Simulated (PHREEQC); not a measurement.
Consider water at 20 °C with 0.0029 mol/kgw FeCl3, 0.016 mol/kgw H3AsO4 and 0.003 mol/kgw NaHCO3. Closed to the air; pH follows from the charge balance.

The numbers come from PHREEQC with the ion-association model, wateq4f.dat.

Precipitation was switched off in this run.

### Question
Order these Fe species by the share of Fe that they hold, largest first: FeCl+2, Fe2(OH)2+4, FeOH+2, Fe(OH)2+, Fe+3.

### Answer
Fe+3 (58 %), FeOH+2 (29 %), FeCl+2 (6.4 %), Fe2(OH)2+4 (5.3 %), Fe(OH)2+ (0.91 %)

The pH is 2.25 and the ionic strength 0.0234 mol/kgw. The solution is supersaturated, for example in Scorodite, Hematite (slow to form), so a real one may precipitate; this is no full list. Complexes and solids missing from the database can't appear. The database's scorodite may be far more soluble than the real mineral, and it has no iron arsenate complexes; the constant wasn't checked at its source.
